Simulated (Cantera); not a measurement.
An isothermal, constant-pressure homogeneous reactor starts with 34.5 % CH₄, 65.5 % H₂O, at 2000 K and 5.00 bar.

Model: GRI-Mech 3.0 (53 species, 325 reactions), integrated in Cantera.

One state of this run: x CH₄ = 2.90e-7; x H₂O = 0.172; x H₂O₂ = 2.56e-11; x C₂H₂ = 6.73e-11; x O = 1.08e-8; x C₂H = <1e-12; x CH₂O = 2.44e-7. x: mole fraction; the columns are a selection and need not sum to one.

Which value of t (s) does it belong to?
A. 0.105
B. 0.766
C. 0.000268
D. 0.0143

B, 0.766
